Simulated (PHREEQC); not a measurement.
Part of a PHREEQC output (ion-association model, phreeqc.dat) (species under 1e-09 mol/kgw left out):

```
Initial solution 1.

-----------------------------Solution composition------------------------------

	Elements           Molality       Moles

	F                 6.019e-02   6.019e-02
	N(-3)             4.030e-03   4.030e-03
	P                 6.600e-02   6.600e-02
	Si                4.000e-05   4.000e-05

----------------------------Description of solution----------------------------

                                       pH  =   1.760      Charge balance
                                       pe  =   4.000
    Specific Conductance (µS/cm,  25°C)  = 7200
                        Density (g/cm³)  =   1.00114
                               Volume (L)  =   1.00659
                        Activity of water  =   0.997
                 Ionic strength (mol/kgw)  =   2.377e-02
                       Mass of water (kg)  =   1.000e+00
                 Total alkalinity (eq/kg)  =  -1.222e-01
                       Temperature (°C)  =  25.00
                  Electrical balance (eq)  =  -7.402e-17
 Percent error, 100*(Cat-|An|)/(Cat+|An|)  =  -0.00
                               Iterations  =  12
                                  Total H  = 1.112826e+02
                                  Total O  = 5.577022e+01

----------------------------Distribution of species----------------------------

                                               Log       Log       Log    mole V
   Species          Molality    Activity  Molality  Activity     Gamma  cm³/mol

   H+              1.970e-02   1.739e-02    -1.706    -1.760    -0.054      0.00
   H2O             5.551e+01   9.975e-01     1.744    -0.001     0.000     18.07
F             6.019e-02
   HF              5.632e-02   5.663e-02    -1.249    -1.247     0.002     12.50
   F-              2.532e-03   2.171e-03    -2.597    -2.663    -0.067     -1.20
   HF2-            5.473e-04   4.718e-04    -3.262    -3.326    -0.064     22.18
   SiF6-2          4.000e-05   2.244e-05    -4.398    -4.649    -0.251     43.03
N(-3)         4.030e-03
   NH4+            4.030e-03   3.432e-03    -2.395    -2.464    -0.070     18.06
P             6.600e-02
   H3PO4           4.543e-02   4.568e-02    -1.343    -1.340     0.002     47.41
   H2PO4-          2.057e-02   1.784e-02    -1.687    -1.749    -0.062     33.35
   HPO4-2          1.135e-07   6.369e-08    -6.945    -7.196    -0.251      7.17
Si            4.000e-05
   SiF6-2          4.000e-05   2.244e-05    -4.398    -4.649    -0.251     43.03

------------------------------Saturation indices-------------------------------

  Phase               SI** log IAP   log K(298 K,   1 atm)

  Chalcedony       -8.26    -11.81   -3.55  SiO2
  H2(g)           -11.57    -14.67   -3.10  H2
  H2O(g)           -1.50     -0.00    1.50  H2O
  NH3(g)          -11.75     -9.95    1.80  NH3
  O2(g)           -60.15    -63.04   -2.89  O2
  Quartz           -7.83    -11.81   -3.98  SiO2
  SiO2(a)          -9.10    -11.81   -2.71  SiO2

**For a gas, SI = log10(fugacity). Fugacity = pressure * phi / 1 atm.
  For ideal gases, phi = 1.
```

Q: What share of the P does its main species hold, and what mean charge does dissolved P carry?

A: H3PO4 holds 69 % of the P; over all its species the charge per P is -0.31.

No solid was allowed to form. Complexes and solids missing from the database can't appear. SiF6-2 is the database's only silicon fluoride. Rows of some solids may be left out of the saturation table. The pe isn't typed and stays at its default of 4, so the indices of metals, sulfur and redox gases mean little.
